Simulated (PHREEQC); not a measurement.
0.69 g of hydrous ferric oxide (600 m²/g; 0.2 weak and 0.005 strong sites per Fe, Dzombak-Morel constants, diffuse double layer) in 1 kg of water with 0.001 mol/kgw of an inert sodium salt and 0.00021 mol/kgw CdCl2, at 25 °C; the pH is set by adding NaOH or the inert anion's acid. Oxygen is held at 0.21 atm. CO2 from the air is kept out. No solid was allowed to form.

Model: ion-association model, wateq4f.dat, run in PHREEQC.

Task: Predict Cd sorbed (%), surface charge σ (C/m²), surface potential ψ (mV) at pH = 4, 5, 7, 7.5, 9.

Result: 
| pH | Cd sorbed (%) | surface charge σ (C/m²) | surface potential ψ (mV) |
|---|---|---|---|
| 4 | 0.0 | 0.141 | 204 |
| 5 | 1.0 | 0.062 | 166 |
| 7 | 52.2 | 0.008 | 71 |
| 7.5 | 86.5 | 0.005 | 49 |
| 9 | 100.0 | -0.003 | -35 |

The oxide is taken as insoluble; below pH 4 it would dissolve.
